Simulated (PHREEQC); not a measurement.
Part of a PHREEQC output (ion-association model, phreeqc.dat) (species under 1e-09 mol/kgw left out):

```
Initial solution 1.

-----------------------------Solution composition------------------------------

	Elements           Molality       Moles

	F                 1.704e-02   1.704e-02
	Na                2.900e-03   2.900e-03
	P                 1.900e-03   1.900e-03
	Si                9.900e-04   9.900e-04

----------------------------Description of solution----------------------------

                                       pH  =   2.735      Charge balance
                                       pe  =   4.000
    Specific Conductance (µS/cm,  69°C)  = 1997
                        Density (g/cm³)  =   0.97870
                               Volume (L)  =   1.02240
                        Activity of water  =   1.000
                 Ionic strength (mol/kgw)  =   5.780e-03
                       Mass of water (kg)  =   1.000e+00
                 Total alkalinity (eq/kg)  =  -1.604e-02
                       Temperature (°C)  =  69.00
                  Electrical balance (eq)  =  -1.041e-17
 Percent error, 100*(Cat-|An|)/(Cat+|An|)  =  -0.00
                               Iterations  =  13
                                  Total H  = 1.110291e+02
                                  Total O  = 5.551421e+01

----------------------------Distribution of species----------------------------

                                               Log       Log       Log    mole V
   Species          Molality    Activity  Molality  Activity     Gamma  cm³/mol

   H+              1.990e-03   1.839e-03    -2.701    -2.735    -0.034      0.00
   H2O             5.551e+01   9.997e-01     1.744    -0.000     0.000     18.42
F             1.704e-02
   HF              9.877e-03   9.890e-03    -2.005    -2.005     0.001     13.72
   F-              1.668e-03   1.525e-03    -2.778    -2.817    -0.039     -2.08
   SiF6-2          8.915e-04   6.309e-04    -3.050    -3.200    -0.150     42.80
   HF2-            7.218e-05   6.607e-05    -4.142    -4.180    -0.038     22.56
   NaF             2.328e-06   2.331e-06    -5.633    -5.633     0.001      8.29
Na            2.900e-03
   Na+             2.898e-03   2.656e-03    -2.538    -2.576    -0.038     -0.04
   NaF             2.328e-06   2.331e-06    -5.633    -5.633     0.001      8.29
P             1.900e-03
   H2PO4-          1.365e-03   1.253e-03    -2.865    -2.902    -0.037     31.89
   H3PO4           5.350e-04   5.357e-04    -3.272    -3.271     0.001     48.87
   HPO4-2          7.410e-08   5.244e-08    -7.130    -7.280    -0.150      4.12
Si            9.900e-04
   SiF6-2          8.915e-04   6.309e-04    -3.050    -3.200    -0.150     42.80
   H4SiO4          9.852e-05   9.866e-05    -4.006    -4.006     0.001     49.73

------------------------------Saturation indices-------------------------------

  Phase               SI** log IAP   log K(342 K,   1 atm)

  Chalcedony       -0.90     -4.01   -3.11  SiO2
  H2(g)           -13.65    -16.79   -3.14  H2
  H2O(g)           -0.53     -0.00    0.53  H2O
  O2(g)           -43.35    -46.43   -3.09  O2
  Quartz           -0.59     -4.01   -3.42  SiO2
  SiO2(a)          -1.61     -4.01   -2.40  SiO2

**For a gas, SI = log10(fugacity). Fugacity = pressure * phi / 1 atm.
  For ideal gases, phi = 1.
```

Task: What share of the P does its main species hold, and what mean charge does dissolved P carry?

Result: H2PO4- holds 72 % of the P; over all its species the charge per P is -0.72.

This is a speciation only: nothing precipitates in the calculation. Away from 25 °C the constants follow the database's enthalpies or fits; those with neither stay at their 25 °C values. SiF6-2 is the database's only silicon fluoride. Rows of some solids may be left out of the saturation table. The pe isn't typed and stays at its default of 4, so the indices of metals, sulfur and redox gases mean little. The printed conductance leaves out ions that have no diffusion coefficient in the database. Solids whose constants lack an enthalpy keep their 25 °C log K in the table.
